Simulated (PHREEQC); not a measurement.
Part of a PHREEQC output (ion-association model, wateq4f.dat) (species under 1e-09 mol/kgw left out):

```
Initial solution 1.

-----------------------------Solution composition------------------------------

	Elements           Molality       Moles

	Al                1.600e-01   1.600e-01
	K                 1.500e-01   1.500e-01
	N(5)              4.800e-01   4.800e-01
	S(6)              1.500e-01   1.500e-01

----------------------------Description of solution----------------------------

                                       pH  =   1.064      Charge balance
                                       pe  =   4.000
                        Activity of water  =   0.984
                 Ionic strength (mol/kgw)  =   8.001e-01
                       Mass of water (kg)  =   1.000e+00
                 Total alkalinity (eq/kg)  =  -1.500e-01
                       Temperature (°C)  =  15.00
                  Electrical balance (eq)  =  -3.314e-10
 Percent error, 100*(Cat-|An|)/(Cat+|An|)  =  -0.00
                               Iterations  =  11
                                  Total H  = 1.111624e+02
                                  Total O  = 5.754622e+01

----------------------------Distribution of species----------------------------

                                               Log       Log       Log    mole V
   Species          Molality    Activity  Molality  Activity     Gamma  cm³/mol

   H+              1.147e-01   8.631e-02    -0.940    -1.064    -0.124      0.00
   H2O             5.551e+01   9.837e-01     1.744    -0.007     0.000     18.03
Al            1.600e-01
   AlSO4+          7.838e-02   5.017e-02    -1.106    -1.300    -0.194     (0)
   Al+3            7.297e-02   5.637e-03    -1.137    -2.249    -1.112     (0)
   Al(SO4)2-       7.603e-03   4.867e-03    -2.119    -2.313    -0.194     (0)
   AlHSO4+2        1.042e-03   3.563e-04    -2.982    -3.448    -0.466     (0)
   AlOH+2          1.630e-06   3.283e-07    -5.788    -6.484    -0.696     (0)
K             1.500e-01
   K+              1.474e-01   9.096e-02    -0.831    -1.041    -0.210     (0)
   KSO4-           2.563e-03   1.717e-03    -2.591    -2.765    -0.174     (0)
N(5)          4.800e-01
   NO3-            4.800e-01   2.768e-01    -0.319    -0.558    -0.239     (0)
S(6)          1.500e-01
   AlSO4+          7.838e-02   5.017e-02    -1.106    -1.300    -0.194     (0)
   HSO4-           3.424e-02   2.192e-02    -1.465    -1.659    -0.194     (0)
   SO4-2           1.857e-02   3.218e-03    -1.731    -2.492    -0.761     (0)
   Al(SO4)2-       7.603e-03   4.867e-03    -2.119    -2.313    -0.194     (0)
   KSO4-           2.563e-03   1.717e-03    -2.591    -2.765    -0.174     (0)
   AlHSO4+2        1.042e-03   3.563e-04    -2.982    -3.448    -0.466     (0)

------------------------------Saturation indices-------------------------------

  Phase               SI** log IAP   log K(288 K,   1 atm)

  Al(OH)3(a)      -10.55      0.92   11.47  Al(OH)3
  AlumK            -3.01     -8.36   -5.35  KAl(SO4)2:12H2O
  Alunite          -6.31     -6.43   -0.12  KAl3(SO4)2(OH)6
  Basaluminite    -23.62     -0.92   22.70  Al4(OH)10SO4
  Boehmite         -8.37      0.93    9.30  AlOOH
  Diaspore         -6.58      0.93    7.51  AlOOH
  Gibbsite         -7.77      0.92    8.69  Al(OH)3
  H2(g)           -10.13    -13.23   -3.11  H2
  H2O(g)           -1.78     -0.01    1.78  H2O
  Jurbanite        -0.45     -3.68   -3.23  AlOHSO4
  O2(g)           -66.46    -69.27   -2.81  O2

**For a gas, SI = log10(fugacity). Fugacity = pressure * phi / 1 atm.
  For ideal gases, phi = 1.
```

Question: What share of the Al does its main species hold, and what mean charge does dissolved Al carry?

Answer: AlSO4+ holds 49 % of the Al; over all its species the charge per Al is 1.82.

No solid was allowed to form. Caution: at this ionic strength the ion-association model is outside its range; a Pitzer model would be the better tool where its parameters exist. Complexes and solids missing from the database can't appear. Rows of some solids may be left out of the saturation table. The pe isn't typed and stays at its default of 4, so the indices of metals, sulfur and redox gases mean little. Solids whose constants lack an enthalpy keep their 25 °C log K in the table.
